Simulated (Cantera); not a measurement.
# Reactions in the system N-O-Ti

Source: NASA polynomial tables (part measured, part estimated), evaluated in Cantera. Values are per mole of reaction as written; species without (g) are pure solids or liquids, kept so even where they would boil at 1 bar.

N(g) + Ti₃O₅ = NO₂(g) + 3 TiO(g)

```
T (K)  ΔH° (kJ)  ΔS° (J/K)  ΔG° (kJ)  log10 K  condensed phases
-----  --------  ---------  --------  -------  ----------------
300      2183.8      657.7    1986.5  -345.88          Ti₃O₅(s)
1625     2082.8      523.6    1231.9   -39.60          Ti₃O₅(s)
1725     2073.6      518.1    1179.8   -35.73          Ti₃O₅(s)
1825     2064.0      512.7    1128.3   -32.29          Ti₃O₅(s)
1925     2054.0      507.4    1077.3   -29.23          Ti₃O₅(s)
2025     2043.5      502.1    1026.8   -26.49          Ti₃O₅(s)
2125     1860.8      413.0     983.1   -24.17          Ti₃O₅(l)
2225     1849.5      407.8     942.1   -22.12          Ti₃O₅(l)
2325     1838.2      402.9     901.6   -20.25          Ti₃O₅(l)
2425     1827.0      398.2     861.5   -18.56          Ti₃O₅(l)
2525     1816.0      393.7     821.9   -17.00          Ti₃O₅(l)
2625     1804.9      389.4     782.8   -15.58          Ti₃O₅(l)
```

N₂(g) + 2 TiO₂ = 2 Ti + 2 NO₂(g)

| T (K) | ΔH° (kJ) | ΔS° (J/K) | ΔG° (kJ) | log10 K | condensed phases |
|---|---|---|---|---|---|
| 300 | 1957.9 | 249.5 | 1883.0 | -327.86 | TiO₂(rutile), Ti(α) |
| 1625 | 1946.0 | 228.4 | 1574.8 | -50.62 | TiO₂(rutile), Ti(β) |
| 1725 | 1945.4 | 228.1 | 1552.0 | -46.99 | TiO₂(rutile), Ti(β) |
| 1825 | 1945.2 | 228.0 | 1529.2 | -43.77 | TiO₂(rutile), Ti(β) |
| 1925 | 1945.3 | 228.0 | 1506.4 | -40.87 | TiO₂(rutile), Ti(β) |
| 2025 | 1975.9 | 243.7 | 1482.3 | -38.24 | TiO₂(rutile), Ti(l) |
| 2125 | 1977.5 | 244.5 | 1457.9 | -35.84 | TiO₂(rutile), Ti(l) |
| 2225 | 1841.3 | 180.6 | 1439.5 | -33.79 | TiO₂(l), Ti(l) |
| 2325 | 1838.8 | 179.5 | 1421.5 | -31.93 | TiO₂(l), Ti(l) |
| 2425 | 1836.3 | 178.4 | 1403.6 | -30.23 | TiO₂(l), Ti(l) |
| 2525 | 1833.8 | 177.4 | 1385.8 | -28.67 | TiO₂(l), Ti(l) |
| 2625 | 1831.4 | 176.5 | 1368.1 | -27.22 | TiO₂(l), Ti(l) |
